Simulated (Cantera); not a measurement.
A closed system holds: 1 mol Si, 0.63 mol Br2, equilibrated at 502 °C and 1.90 Pa.

Equilibrium computed with Cantera from the NASA thermochemical tables; the gas is ideal and each condensed phase is pure. Candidate condensed phases: Br2, Si; 9 gas species. The tables' values for SiBr3 are old estimates; treat these amounts as uncertain. The numbers say what is thermodynamically allowed, not how fast it happens.

Base state: SiBr4 0.997, SiBr2 0.00206, SiBr3 0.000944 (mole fractions); condensed: Si(s).

Question: What changes in the equilibrium state with this change: temperature from 502 °C to 950 °C?

Answer: 
```csv
species,before,after
SiBr2,0.00206,0.962
Br,2.84e-7,0.0188
SiBr3,0.000944,0.0114
SiBr4,0.997,0.00815
SiBr,<1e-9,4.14e-5
"Si(s), mol",0.685,0.385
```
The tables' values for SiBr3, SiBr are old estimates; treat these amounts as uncertain.
